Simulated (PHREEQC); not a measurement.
Consider water at 25 °C with 7.1 mol/kgw KOH, 0.019 mol/kgw Na2SO4 and 0.13 mol/kgw NaCl. Closed to the air; pH follows from the charge balance.

Equilibrium calculation in PHREEQC: Pitzer model, pitzer.dat.

Q: Give the saturation index SI = log(IAP/K) of Arcanite (K2SO4), Sylvite (KCl), before anything precipitates. Which could form?

A: Arcanite -0.25; Sylvite -1.04. All of them are undersaturated. (pH 15.96.)

In brines, pH and single-ion activities rest on the MacInnes convention.

A positive SI says that a solid can form, not how fast.
